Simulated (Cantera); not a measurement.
Cantera with NASA thermochemical tables; ideal gases at 1 bar, condensed phases pure. Values are per mole of reaction as written; species without (g) are pure solids or liquids, kept so even where they would boil at 1 bar.

9 NiS + 3 H2S(g) + N2(g) → 3 Ni3S4 + 2 NH3(g), with ΔH° = -142.9 kJ and ΔS° = -340.7 J/K at 300 K.

How far is the shortcut ΔG° ≈ ΔH°(300 K) − T·ΔS°(300 K) from the full temperature-dependent value at 423, 473, 523, 573 K?


| T (K) | shortcut (kJ) | full (kJ) | difference (kJ) | difference in log10 K |
|---|---|---|---|---|
| 423 | 1.2 | 0.9 | 0.3 | -0.04 |
| 473 | 18.3 | 17.5 | 0.7 | -0.08 |
| 523 | 35.3 | 33.9 | 1.4 | -0.14 |
| 573 | 52.3 | 50.1 | 2.2 | -0.20 |
The shortcut ignores the heat-capacity change of the reaction.
